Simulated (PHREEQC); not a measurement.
LiOH is added in steps, without added water, to 1 kg of water holding 0.019 mol/kgw HF, 0.00078 mol/kgw KF and 8.3e-05 mol/kgw (NH4)2SiF6, at 45 °C. Oxygen alone is held at its pressure in air (log pO2 = -0.68). CO2 from the air is kept out. Only these solids could form: Chalcedony.

Base run: PHREEQC, ion-association model, wateq4f.dat. Each further column changes one thing. The table gives H4SiO4 (mol/kgw).

```csv
LiOH added (mol),base,(NH4)2SiF6 from 8.3e-05 to 7.47e-05 mol/kgw,KF from 0.00078 to 7.8e-05 mol/kgw,HF from 0.019 to 0.0019 mol/kgw,no solid may form
0,1.03e-8,9.27e-9,1.43e-8,6.99e-5,1.03e-8
0.002625,6.91e-9,6.22e-9,9.05e-9,3.52e-5,6.91e-9
0.00525,6.14e-9,5.53e-9,7.56e-9,4.03e-6,6.14e-9
0.007875,7.47e-9,6.72e-9,8.76e-9,2.09e-6,7.47e-9
0.0105,1.30e-8,___,1.47e-8,___,1.30e-8
0.01312,3.68e-8,3.31e-8,___,1.03e-6,3.68e-8
0.01575,2.71e-7,2.44e-7,___,8.16e-7,2.71e-7
0.01837,3.59e-5,3.33e-5,3.69e-5,6.70e-7,3.59e-5
0.021,7.52e-6,6.53e-6,7.52e-6,5.66e-7,7.52e-6
```

Complete the blanks.


- 0.0105, (NH4)2SiF6 from 8.3e-05 to 7.47e-05 mol/kgw: 1.17e-8
- 0.0105, HF from 0.019 to 0.0019 mol/kgw: 1.39e-6
- 0.01312, KF from 0.00078 to 7.8e-05 mol/kgw: 4.07e-8
- 0.01575, KF from 0.00078 to 7.8e-05 mol/kgw: 2.95e-7

Constants without temperature data keep their 25 °C values here. SiF6-2 is the database's only silicon fluoride.
